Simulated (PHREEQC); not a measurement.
PHREEQC input (ion-association model, phreeqc.dat):

```
SOLUTION 1
  temp 32
  units mmol/kgw
  pH 7 charge
  B 18
END
```

Output (species under 1e-10 mol/kgw left out):

```
Initial solution 1.

-----------------------------Solution composition------------------------------

	Elements           Molality       Moles

	B                 1.800e-02   1.800e-02

----------------------------Description of solution----------------------------

                                       pH  =   5.465      Charge balance
                                       pe  =   4.000
    Specific Conductance (µS/cm,  32°C)  = 1
                        Density (g/cm³)  =   0.99542
                               Volume (L)  =   1.00572
                        Activity of water  =   1.000
                 Ionic strength (mol/kgw)  =   3.435e-06
                       Mass of water (kg)  =   1.000e+00
                 Total alkalinity (eq/kg)  =   1.041e-21
                       Temperature (°C)  =  32.00
                  Electrical balance (eq)  =  -1.041e-21
 Percent error, 100*(Cat-|An|)/(Cat+|An|)  =  -0.00
                               Iterations  =   7
                                  Total H  = 1.110664e+02
                                  Total O  = 5.556022e+01

----------------------------Distribution of species----------------------------

                                               Log       Log       Log    mole V
   Species          Molality    Activity  Molality  Activity     Gamma  cm³/mol

   H+              3.435e-06   3.428e-06    -5.464    -5.465    -0.001      0.00
   OH-             4.954e-09   4.943e-09    -8.305    -8.306    -0.001     -3.93
   H2O             5.551e+01   9.997e-01     1.744    -0.000     0.000     18.11
B             1.800e-02
   H3BO3           1.800e-02   1.800e-02    -1.745    -1.745     0.000     39.72
   H2BO3-          3.430e-06   3.423e-06    -5.465    -5.466    -0.001     (0)

------------------------------Saturation indices-------------------------------

  Phase               SI** log IAP   log K(305 K,   1 atm)

  H2(g)           -18.99    -22.11   -3.12  H2
  H2O(g)           -1.33     -0.00    1.33  H2O
  O2(g)           -43.01    -45.95   -2.94  O2

**For a gas, SI = log10(fugacity). Fugacity = pressure * phi / 1 atm.
  For ideal gases, phi = 1.
```

This is a speciation only: nothing precipitates in the calculation. Rows of some solids may be left out of the saturation table. The pe isn't typed and stays at its default of 4, so the indices of metals, sulfur and redox gases mean little. The printed conductance leaves out ions that have no diffusion coefficient in the database. Solids whose constants lack an enthalpy keep their 25 °C log K in the table.
